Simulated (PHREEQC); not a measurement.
PHREEQC input (Pitzer model, pitzer.dat):

```
SOLUTION 1
  temp 25
  pressure 50
  units mol/kgw
  pH 7 charge
  Cl 1.7
  K 2.1196
  S(6) 0.0098
  Br 0.4
END
```

Output (species under 1e-10 mol/kgw left out):

```
Initial solution 1.

-----------------------------Solution composition------------------------------

	Elements           Molality       Moles

	Br                4.000e-01   4.000e-01
	Cl                1.700e+00   1.700e+00
	K                 2.120e+00   2.120e+00
	S(6)              9.800e-03   9.800e-03

----------------------------Description of solution----------------------------

                                       pH  =   6.932      Charge balance
                                       pe  =   4.000
    Specific Conductance (µS/cm,  25°C)  = 165023
                        Density (g/cm³)  =   1.10268
                               Volume (L)  =   1.06654
                        Activity of water  =   0.933
                 Ionic strength (mol/kgw)  =   2.129e+00
                       Mass of water (kg)  =   1.000e+00
                 Total alkalinity (eq/kg)  =   5.197e-15
                       Temperature (°C)  =  25.00
                           Pressure (atm)  = 50.00
                  Electrical balance (eq)  =   1.236e-10
 Percent error, 100*(Cat-|An|)/(Cat+|An|)  =   0.00
                               Iterations  =   9
                         Gamma iterations  =   4
                      Osmotic coefficient  =   0.91708
                         Density of water  =   0.99925
                                  Total H  = 1.110124e+02
                                  Total O  = 5.554542e+01

----------------------------Distribution of species----------------------------

                                                    MacInnes  MacInnes
                                MacInnes       Log       Log       Log    mole V
   Species          Molality    Activity  Molality  Activity     Gamma  cm³/mol

   OH-             1.207e-07   8.379e-08    -6.918    -7.077    -0.159     -0.28
   H+              1.117e-07   1.168e-07    -6.952    -6.932     0.020      0.00
   H2O             5.551e+01   9.325e-01     1.744    -0.030     0.000     18.03
Br            4.000e-01
   Br-             4.000e-01   2.375e-01    -0.398    -0.624    -0.226     25.80
Cl            1.700e+00
   Cl-             1.700e+00   9.738e-01     0.230    -0.012    -0.242     19.34
K             2.120e+00
   K+              2.120e+00   1.217e+00     0.326     0.085    -0.241     10.55
S(6)          9.800e-03
   SO4-2           9.800e-03   3.731e-04    -2.009    -3.428    -1.419     22.07
   HSO4-           9.028e-09   3.996e-09    -8.044    -8.398    -0.354     41.31

------------------------------Saturation indices-------------------------------

  Phase               SI** log IAP   log K(298 K,  50 atm)

  Arcanite         -1.40     -3.26   -1.86  K2SO4
  H2O(g)           -1.52     -0.03    1.49  H2O
  Misenite        -53.90    -64.91  -11.01  K8H6(SO4)7
  Sylvite          -0.83      0.07    0.91  KCl

**For a gas, SI = log10(fugacity). Fugacity = pressure * phi / 1 atm.
  For ideal gases, phi = 1.
```

Precipitation was switched off in this run. Under pressure, the constants of complexes without a molar volume in the database are unreliable. Rows of some solids may be left out of the saturation table. The pe isn't typed and stays at its default of 4, so the indices of metals, sulfur and redox gases mean little. Solids without a molar volume get a wrong pressure term in the table.
